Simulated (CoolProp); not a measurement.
The fluid at 298.15 K and 1.06 MPa is throttled through a valve to 0.657 MPa with no heat exchange. The same conditions are run with several fluids, on thermodynamics alone (safety and materials aside).

Values from CoolProp's reference Helmholtz-energy equation of state of each fluid (R152A: Outcalt 1996; R11: Jacobsen 1992; propylene glycol: Eisenbach 2021; vinyl chloride: Thol 2022; R1234ze(E): Thol 2016).

```tsv
fluid	temperature change (K)	final density (kg/m³)
R152A	+0.0	900
R11	+0.2	1480
propylene glycol	+0.1	1030
vinyl chloride	+0.1	900
R1234ze(E)	+0.0	1160
```
